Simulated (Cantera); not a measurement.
What does this Cantera script print?

```python
import numpy as np
import cantera as ct

gas = ct.Solution("gri30.yaml")
gas.TPX = 1675, 1100000, {'C2H4': 1, 'O2': 7.5, 'N2': 28.2}
reactor = ct.IdealGasConstPressureReactor(gas, energy="on", clone=False)
net = ct.ReactorNet([reactor])
net.rtol, net.atol = 1e-08, 1e-16
show = ['C2H4', 'O2', 'CH2CO', 'CO2', 'H2']
times = np.geomspace(2e-06, 0.4, 15)

steps = ct.SolutionArray(gas, extra=["t"])
rows = []
print(f"{'t/s':>10s}{'T/K':>9s}{'P/Pa':>11s}" + "".join(f"{s:>11s}" for s in show))
for t in times:
    while net.time < t:
        t_next = net.step()
        steps.append(gas.state, t=t_next)
    rows.append([np.interp(t, steps.t, y) for y in (steps.T, steps.P, *steps(*show).X.T)])
    print(f"{t:10.3e}{rows[-1][0]:9.1f}{rows[-1][1]:11.4g}" + "".join(f"{x:11.3e}" for x in rows[-1][2:]))
rate = np.gradient(steps.T, steps.t)
print("integrator steps:", len(steps.t))
if steps.T.max() > steps.T[0] + 200:
    print(f"time of steepest temperature rise: {steps.t[rate.argmax()]:.4e} s")
gas.TPX = 1675, 1100000, {'C2H4': 1, 'O2': 7.5, 'N2': 28.2}
gas.equilibrate("HP")
print(f"equilibrium (HP): T = {gas.T:.1f} K  " + "  ".join(f"{s} {gas[s].X[0]:.3e}" for s in show))
```

It prints:

```
       t/s      T/K       P/Pa       C2H4         O2      CH2CO        CO2         H2
 2.000e-06   1681.4    1.1e+06  2.533e-02  2.019e-01  7.210e-04  2.906e-05  4.702e-04
 4.783e-06   2253.9    1.1e+06  1.840e-14  1.281e-01  6.926e-08  2.354e-02  1.624e-03
 1.144e-05   2474.6    1.1e+06  3.713e-23  1.213e-01  8.946e-16  4.599e-02  8.497e-04
 2.735e-05   2547.6    1.1e+06  4.596e-25  1.209e-01  3.346e-17  5.144e-02  3.857e-04
 6.540e-05   2554.6    1.1e+06  1.841e-26  1.207e-01  1.445e-18  5.206e-02  3.430e-04
 1.564e-04   2553.5    1.1e+06  1.196e-28  1.205e-01  9.148e-21  5.207e-02  3.414e-04
 3.740e-04   2550.9    1.1e+06  9.451e-29  1.198e-01  7.203e-21  5.210e-02  3.385e-04
 8.944e-04   2545.5    1.1e+06  8.528e-29  1.184e-01  6.629e-21  5.215e-02  3.325e-04
 2.139e-03   2536.4    1.1e+06  7.143e-29  1.161e-01  5.738e-21  5.223e-02  3.224e-04
 5.115e-03   2526.7    1.1e+06  5.905e-29  1.136e-01  4.906e-21  5.231e-02  3.120e-04
 1.223e-02   2522.9    1.1e+06  5.472e-29  1.126e-01  4.607e-21  5.235e-02  3.080e-04
 2.925e-02   2522.7    1.1e+06  5.448e-29  1.126e-01  4.589e-21  5.235e-02  3.078e-04
 6.995e-02   2522.7    1.1e+06  5.448e-29  1.126e-01  4.589e-21  5.235e-02  3.078e-04
 1.673e-01   2522.7    1.1e+06  5.448e-29  1.126e-01  4.589e-21  5.235e-02  3.078e-04
 4.000e-01   2522.7    1.1e+06  5.448e-29  1.126e-01  4.589e-21  5.235e-02  3.078e-04
integrator steps: 1602
time of steepest temperature rise: 2.9813e-06 s
equilibrium (HP): T = 2522.7 K  C2H4 7.182e-29  O2 1.126e-01  CH2CO 6.801e-21  CO2 5.235e-02  H2 3.078e-04
```

Detailed kinetics in Cantera: GRI-Mech 3.0 (53 species, 325 reactions). GRI-Mech 3.0 was tuned for natural gas; its chemistry of ethylene as a main component is partial and can be far from experiment.
